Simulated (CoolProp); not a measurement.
A single-stage vapour-compression cycle with R1234yf: evaporating at 241.15 K (dew point), condensing at 280.15 K (bubble point), superheat 8 K, subcooling 5 K, compressor efficiency 0.9, no pressure losses. Each further row changes one setting.

Computed with CoolProp (reference Helmholtz-energy equation of state, Lemmon 2022).

```csv
case,cooling COP,pressure ratio,discharge temperature (K),refrigerating effect (kJ/kg),volumetric capacity (kJ/m³)
as stated,___,4.40,291.2,146,755
evaporating temperature 246.15 K,___,3.53,290.3,149,951
condensing temperature 275.15 K,5.72,___,286.2,152,788
subcooling 10 K,___,4.40,291.2,152,788
superheat 18 K,4.90,4.40,___,154,___
compressor efficiency 0.8,4.32,4.40,295.1,146,755
```

Question: What belongs in the gaps?

Answer: 
- as stated, cooling COP: 4.86
- evaporating temperature 246.15 K, cooling COP: 5.82
- condensing temperature 275.15 K, pressure ratio: 3.73
- subcooling 10 K, cooling COP: 5.07
- superheat 18 K, discharge temperature (K): 301.3
- superheat 18 K, volumetric capacity (kJ/m³): 763
